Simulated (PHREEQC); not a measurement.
PHREEQC input (Pitzer model, pitzer.dat):

```
SOLUTION 1
  temp 25
  units mol/kgw
  pH 7 charge
  Cl 1
  S(6) 0.91
  Na 1.82
END
```

Output:

```
Initial solution 1.

-----------------------------Solution composition------------------------------

	Elements           Molality       Moles

	Cl                1.000e+00   1.000e+00
	Na                1.820e+00   1.820e+00
	S(6)              9.100e-01   9.100e-01

----------------------------Description of solution----------------------------

                                       pH  =   0.330      Charge balance
                                       pe  =   4.000
    Specific Conductance (µS/cm,  25°C)  = 178386
                        Density (g/cm³)  =   1.10532
                               Volume (L)  =   1.05465
                        Activity of water  =   0.933
                 Ionic strength (mol/kgw)  =   2.547e+00
                       Mass of water (kg)  =   1.000e+00
                 Total alkalinity (eq/kg)  =  -1.000e+00
                       Temperature (°C)  =  25.00
                  Electrical balance (eq)  =  -4.366e-09
 Percent error, 100*(Cat-|An|)/(Cat+|An|)  =  -0.00
                               Iterations  =  21
                         Gamma iterations  =   5
                      Osmotic coefficient  =   0.93553
                         Density of water  =   0.99704
                                  Total H  = 1.120124e+02
                                  Total O  = 5.914622e+01

----------------------------Distribution of species----------------------------

                                                    MacInnes  MacInnes
                                MacInnes       Log       Log       Log    mole V
   Species          Molality    Activity  Molality  Activity     Gamma  cm³/mol

   H+              4.083e-01   4.682e-01    -0.389    -0.330     0.059      0.00
   OH-             4.668e-14   2.016e-14   -13.331   -13.695    -0.365      0.14
   H2O             5.551e+01   9.326e-01     1.744    -0.030     0.000     18.07
Cl            1.000e+00
   Cl-             1.000e+00   5.697e-01    -0.000    -0.244    -0.244     19.44
Na            1.820e+00
   Na+             1.820e+00   1.330e+00     0.260     0.124    -0.136      0.33
S(6)          9.100e-01
   HSO4-           5.917e-01   3.290e-01    -0.228    -0.483    -0.255     41.53
   SO4-2           3.183e-01   7.377e-03    -0.497    -2.132    -1.635     22.18

------------------------------Saturation indices-------------------------------

  Phase               SI** log IAP   log K(298 K,   1 atm)

  H2O(g)           -1.53     -0.03    1.50  H2O
  Halite           -1.70     -0.12    1.58  NaCl
  Mirabilite       -0.95     -2.19   -1.24  Na2SO4:10H2O
  Thenardite       -1.58     -1.88   -0.30  Na2SO4

**For a gas, SI = log10(fugacity). Fugacity = pressure * phi / 1 atm.
  For ideal gases, phi = 1.
```

Precipitation was switched off in this run. In brines, pH and single-ion activities rest on the MacInnes convention. Rows of some solids may be left out of the saturation table. The pe isn't typed and stays at its default of 4, so the indices of metals, sulfur and redox gases mean little.
